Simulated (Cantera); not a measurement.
Mixture: 8.34 % C₂H₄, 19.3 % O₂, 72.4 % N₂, equivalence ratio 1.3, at 1.01 bar, adiabatic and at constant pressure. Ignition delay is the time to a rise of 400 K.

Detailed kinetics in Cantera: GRI-Mech 3.0 (53 species, 325 reactions). GRI-Mech 3.0 was tuned for natural gas; its chemistry of ethylene as a main component is partial and can be far from experiment.

Predict: delay at 1225 K; delay at 1325 K; delay at 1425 K; delay at 1525 K; delay at 1625 K; delay at 1725 K; apparent activation energy between 1525 and 1725 K.


| Quantity | Value |
|---|---|
| delay at 1225 K | 0.283 ms |
| delay at 1325 K | 81.9 µs |
| delay at 1425 K | 42.4 µs |
| delay at 1525 K | 26.6 µs |
| delay at 1625 K | 18.5 µs |
| delay at 1725 K | 13.6 µs |
| apparent activation energy between 1525 and 1725 K | 73 kJ/mol |
